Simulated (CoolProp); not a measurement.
CF3OCH3 (HFE-143m) at several states: Z from the reference equation and from simpler models built on Tc = 377.9 K, pc = 36.45 bar, ω = 0.289; each cubic takes its own stable root.

Computed with CoolProp (reference Helmholtz-energy equation of state, Akasaka 2012).

| T (K) | p (bar) | phase | reference |
|---|---|---|---|
| 319.9 | 3.07 | gas | 0.9409 |
| 272.2 | 0.419 | gas | 0.9857 |
| 256.9 | 72 | liquid | 0.2726 |
| 275.4 | 3.02 | liquid | 0.01134 |
| 350.6 | 72 | liquid | 0.2597 |

Question: How far does each simpler model (van der Waals, Redlich-Kwong, Peng-Robinson) lie from the reference over these 5 states: mean and median of the absolute difference, and the worst?

Answer: 
- van der Waals: mean 1675.7 %, median 62.0 %, worst +8239.5 % at 275.4 K and 3.02 bar
- Redlich-Kwong: mean 1625.2 %, median 21.9 %, worst +8078.1 % at 275.4 K and 3.02 bar
- Peng-Robinson: mean 3.7 %, median 4.5 %, worst +7.9 % at 350.6 K and 72 bar

At some of these states van der Waals, Redlich-Kwong gives the other phase, because its saturation line lies elsewhere.
